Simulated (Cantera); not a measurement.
Cantera run:

```python
import numpy as np
import cantera as ct

gas_names = """
    Fe FeO Fe(OH)2 H HNO HNO2 HNO3 HO2 H2 H2O H2O2 H2S H2SO4 N NH NH2 NH3 NH2OH NO NO2 NO3 N2 N2H2 N2H4
    N2O O OH O2 O3 S SH SN SO SO2 SO3 S2 S2O S8
""".split()
cond_names = """
    Fe(a) Fe(c) Fe(d) Fe(L) FeO(s) FeO(L) Fe(OH)2(s) Fe(OH)3(s) FeS(a) FeS(b) FeS(c) FeS(L) FeSO4(s)
    FeS2(s) Fe2O3(s) Fe2S3O12(s) Fe3O4(s) H2O(s) H2O(L) H2SO4(L) S(cr1) S(cr2) S(L)
""".split()


def load(file, names, dense=False):
    # The tables refer to 1 bar. Condensed volumes are neglected.
    table = {s.name: s for s in ct.Species.list_from_file(file)}
    out = []
    for n in names:
        d = dict(table[n].input_data)
        d["thermo"] = dict(d["thermo"], **{"reference-pressure": 1e5})
        if dense:
            d["equation-of-state"] = {"model": "constant-volume", "density": "1e6 g/cm^3"}
        out.append(ct.Species.from_dict(d))
    return out


gas = ct.Solution(thermo="ideal-gas", species=load("nasa_gas.yaml", gas_names))
cond = {s.name: ct.Solution(thermo="fixed-stoichiometry", species=[s], name=s.name)
        for s in load("nasa_condensed.yaml", cond_names, dense=True)}
atoms = {
    'Fe2O3': {'Fe': 2, 'O': 3},
    'H2S': {'H': 2, 'S': 1},
    'N2': {'N': 2},
}
top_T = {'FeSO4(s)': 950, 'FeS2(s)': 1010, 'Fe2O3(s)': 1830, 'Fe2S3O12(s)': 1100, 'Fe3O4(s)': 1870}  # K; cautious upper limits of use, not melting points


def equilibrate(T, P, feed):
    n = {}
    for name, mol in feed.items():
        for a, k in atoms[name].items():
            n[a] = n.get(a, 0.0) + k * mol
    gas.TPX = T, P, n
    mass = sum(n.values()) * gas.mean_molecular_weight
    gas.equilibrate("TP")
    valid = [c for c in cond.values() if c.min_temp <= T <= top_T.get(c.name, c.max_temp)]
    mix = ct.Mixture([(gas, mass / gas.mean_molecular_weight)] + [(c, 0.0) for c in valid])
    mix.T, mix.P = T, P
    mix.equilibrate("TP", solver="vcs", rtol=1e-11, max_steps=5000)
    return mix


results = []
P = 6900  # Pa
for T in [825, 875, 925, 975, 1025, 1075, 1125, 1175, 1225, 1275, 1325, 1375, 1425, 1475]:
    for m in [0.084, 0.13, 0.21, 0.33, 0.51, 0.81, 1.3, 2, 3.1]:
        feed = {'Fe2O3': 1, 'H2S': m, 'N2': 1.2}  # mol
        mix = equilibrate(T, P, feed)
        results.append((T, P, feed, dict(zip(mix.species_names, mix.species_moles))))

for T, P, feed, n in results:
    print(f"{T:7g} {feed['H2S']:10.4g}  " + (" + ".join(c for c in cond_names if n.get(c, 0) > 1e-12) or "gas only"))
```

Result:

```
    825      0.084  Fe2O3(s) + Fe3O4(s)
    825       0.13  FeS(c) + Fe3O4(s)
    825       0.21  FeS(c) + Fe3O4(s)
    825       0.33  FeS(c) + Fe3O4(s)
    825       0.51  FeS(c) + Fe3O4(s)
    825       0.81  FeS(c) + Fe3O4(s)
    825        1.3  FeS(c) + Fe3O4(s)
    825          2  FeS(c) + Fe3O4(s)
    825        3.1  FeS(c) + FeS2(s)
    875      0.084  Fe2O3(s) + Fe3O4(s)
    875       0.13  FeS(c) + Fe3O4(s)
    875       0.21  FeS(c) + Fe3O4(s)
    875       0.33  FeS(c) + Fe3O4(s)
    875       0.51  FeS(c) + Fe3O4(s)
    875       0.81  FeS(c) + Fe3O4(s)
    875        1.3  FeS(c) + Fe3O4(s)
    875          2  FeS(c) + Fe3O4(s)
    875        3.1  FeS(c)
    925      0.084  Fe2O3(s) + Fe3O4(s)
    925       0.13  FeS(c) + Fe3O4(s)
    925       0.21  FeS(c) + Fe3O4(s)
    925       0.33  FeS(c) + Fe3O4(s)
    925       0.51  FeS(c) + Fe3O4(s)
    925       0.81  FeS(c) + Fe3O4(s)
    925        1.3  FeS(c) + Fe3O4(s)
    925          2  FeS(c) + Fe3O4(s)
    925        3.1  FeS(c)
    975      0.084  Fe2O3(s) + Fe3O4(s)
    975       0.13  FeS(c) + Fe3O4(s)
    975       0.21  FeS(c) + Fe3O4(s)
    975       0.33  FeS(c) + Fe3O4(s)
    975       0.51  FeS(c) + Fe3O4(s)
    975       0.81  FeS(c) + Fe3O4(s)
    975        1.3  FeS(c) + Fe3O4(s)
    975          2  FeS(c) + Fe3O4(s)
    975        3.1  FeS(c)
   1025      0.084  Fe2O3(s) + Fe3O4(s)
   1025       0.13  FeS(c) + Fe3O4(s)
   1025       0.21  FeS(c) + Fe3O4(s)
   1025       0.33  FeS(c) + Fe3O4(s)
   1025       0.51  FeS(c) + Fe3O4(s)
   1025       0.81  FeS(c) + Fe3O4(s)
   1025        1.3  FeS(c) + Fe3O4(s)
   1025          2  FeS(c) + Fe3O4(s)
   1025        3.1  FeS(c)
   1075      0.084  Fe2O3(s) + Fe3O4(s)
   1075       0.13  FeS(c) + Fe3O4(s)
   1075       0.21  FeS(c) + Fe3O4(s)
   1075       0.33  FeS(c) + Fe3O4(s)
   1075       0.51  FeS(c) + Fe3O4(s)
   1075       0.81  FeS(c) + Fe3O4(s)
   1075        1.3  FeS(c) + Fe3O4(s)
   1075          2  FeS(c) + Fe3O4(s)
   1075        3.1  FeS(c)
   1125      0.084  Fe2O3(s) + Fe3O4(s)
   1125       0.13  Fe3O4(s)
   1125       0.21  FeS(c) + Fe3O4(s)
   1125       0.33  FeS(c) + Fe3O4(s)
   1125       0.51  FeS(c) + Fe3O4(s)
   1125       0.81  FeS(c) + Fe3O4(s)
   1125        1.3  FeS(c) + Fe3O4(s)
   1125          2  FeS(c) + Fe3O4(s)
   1125        3.1  FeS(c)
   1175      0.084  Fe2O3(s) + Fe3O4(s)
   1175       0.13  Fe3O4(s)
   1175       0.21  FeS(c) + Fe3O4(s)
   1175       0.33  FeS(c) + Fe3O4(s)
   1175       0.51  FeS(c) + Fe3O4(s)
   1175       0.81  FeS(c) + Fe3O4(s)
   1175        1.3  FeS(c) + Fe3O4(s)
   1175          2  FeS(c) + Fe3O4(s)
   1175        3.1  FeS(c)
   1225      0.084  Fe2O3(s) + Fe3O4(s)
   1225       0.13  Fe3O4(s)
   1225       0.21  FeS(c) + Fe3O4(s)
   1225       0.33  FeS(c) + Fe3O4(s)
   1225       0.51  FeS(c) + Fe3O4(s)
   1225       0.81  FeS(c) + Fe3O4(s)
   1225        1.3  FeS(c) + Fe3O4(s)
   1225          2  FeS(c) + Fe3O4(s)
   1225        3.1  FeS(c)
   1275      0.084  Fe2O3(s) + Fe3O4(s)
   1275       0.13  FeO(s) + Fe3O4(s)
   1275       0.21  FeO(s) + Fe3O4(s)
   1275       0.33  FeO(s) + Fe3O4(s)
   1275       0.51  FeO(s) + FeS(c)
   1275       0.81  FeO(s) + FeS(c)
   1275        1.3  FeO(s) + FeS(c)
   1275          2  FeO(s) + FeS(c)
   1275        3.1  FeS(c)
   1325      0.084  Fe2O3(s) + Fe3O4(s)
   1325       0.13  FeO(s) + Fe3O4(s)
   1325       0.21  FeO(s) + Fe3O4(s)
   1325       0.33  FeO(s) + Fe3O4(s)
   1325       0.51  FeO(s) + FeS(c)
   1325       0.81  FeO(s) + FeS(c)
   1325        1.3  FeO(s) + FeS(c)
   1325          2  FeO(s) + FeS(c)
   1325        3.1  FeS(c)
   1375      0.084  Fe2O3(s) + Fe3O4(s)
   1375       0.13  FeO(s) + Fe3O4(s)
   1375       0.21  FeO(s) + Fe3O4(s)
   1375       0.33  FeO(s) + Fe3O4(s)
   1375       0.51  FeO(s) + FeS(c)
   1375       0.81  FeO(s) + FeS(c)
   1375        1.3  FeO(s) + FeS(c)
   1375          2  FeO(s) + FeS(c)
   1375        3.1  FeS(c)
   1425      0.084  Fe2O3(s) + Fe3O4(s)
   1425       0.13  FeO(s) + Fe3O4(s)
   1425       0.21  FeO(s) + Fe3O4(s)
   1425       0.33  FeO(s) + Fe3O4(s)
   1425       0.51  FeO(s)
   1425       0.81  FeO(s) + FeS(c)
   1425        1.3  FeO(s) + FeS(c)
   1425          2  FeO(s) + FeS(c)
   1425        3.1  FeS(c)
   1475      0.084  Fe3O4(s)
   1475       0.13  FeO(s) + Fe3O4(s)
   1475       0.21  FeO(s) + Fe3O4(s)
   1475       0.33  FeO(s) + Fe3O4(s)
   1475       0.51  FeO(s)
   1475       0.81  FeO(s) + FeS(L)
   1475        1.3  FeO(s) + FeS(L)
   1475          2  FeO(s) + FeS(L)
   1475        3.1  FeS(L)
```

Equilibrium computed with Cantera from the NASA thermochemical tables; the gas is ideal and each condensed phase is pure. Metal and sulfide melt together well below either melting point, which pure phases cannot show. Mutual solubility and eutectic melting of coexisting phases are not modelled. The tables' stoichiometric FeO is somewhat more stable than real wüstite, so its field is too wide. FeO, FeS: taken at fixed stoichiometry.
